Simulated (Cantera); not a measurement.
A Cantera script and what it prints.

```python
import numpy as np
import cantera as ct

gas_names = """
    O3 O
""".split()
cond_names = """
    NbO2(I) NbO2(II) NbO2(III) NbO2(L) NbO(s) NbO(L) Nb2O5(s) Nb2O5(L)
""".split()


# ... load() reads the species with a 1 bar reference pressure and builds the phases ...
species = {s.name: s for s in load("nasa_gas.yaml", gas_names) + load("nasa_condensed.yaml", cond_names)}
# Each term lists the table entries of one substance; the one whose range holds T is used.
reactions = {
    '3 NbO2 = 3 NbO + O3(g)':
        [(-3, ['NbO2(I)', 'NbO2(II)', 'NbO2(III)', 'NbO2(L)']), (3, ['NbO(s)', 'NbO(L)']), (1, ['O3'])],
    '2 NbO + 3 O(g) = Nb2O5':
        [(-2, ['NbO(s)', 'NbO(L)']), (-3, ['O']), (1, ['Nb2O5(s)', 'Nb2O5(L)'])],
}


def pick(names, T):
    return next(species[n] for n in names if species[n].thermo.min_temp <= T <= species[n].thermo.max_temp)


results = []
for label, terms in reactions.items():
    print(label)
    print("     T/K   dH/kJ  dS/(J/K)   dG/kJ   log10 K")
    for T in [1750, 1950, 2150, 2350, 2550, 2750]:
        used = [(nu, pick(names, T)) for nu, names in terms]
        dH = sum(nu * s.thermo.h(T) for nu, s in used) / 1e6
        dS = sum(nu * s.thermo.s(T) for nu, s in used) / 1e3
        dG = dH - T * dS / 1e3
        logK = -dG * 1e6 / (ct.gas_constant * T * np.log(10))
        results.append((label, T, dH, dS, dG, logK, [s.name for _, s in used]))
        print(f"{T:8g} {dH:8.1f} {dS:8.1f} {dG:8.1f} {logK:8.2f}")
```

Result:

```
3 NbO2 = 3 NbO + O3(g)
     T/K   dH/kJ  dS/(J/K)   dG/kJ   log10 K
    1750   1213.0    154.7    942.2   -28.12
    1950   1211.7    154.1    911.3   -24.41
    2150   1212.5    154.4    880.5   -21.39
    2350   1189.3    141.9    855.7   -19.02
    2550   1186.3    140.7    827.5   -16.95
    2750   1184.1    139.9    799.4   -15.18
2 NbO + 3 O(g) = Nb2O5
     T/K   dH/kJ  dS/(J/K)   dG/kJ   log10 K
    1750  -1800.5   -434.0  -1041.0    31.07
    1950  -1686.0   -370.1   -964.3    25.83
    2150  -1674.5   -364.5   -890.9    21.64
    2350  -1834.3   -436.9   -807.7    17.95
    2550  -1823.5   -432.4   -720.7    14.76
    2750  -1812.6   -428.4   -634.7    12.05
```

Cantera with NASA thermochemical tables; ideal gases at 1 bar, condensed phases pure. NbO: taken at fixed stoichiometry. Condensed species are held in their standard states even where they would react or evaporate.
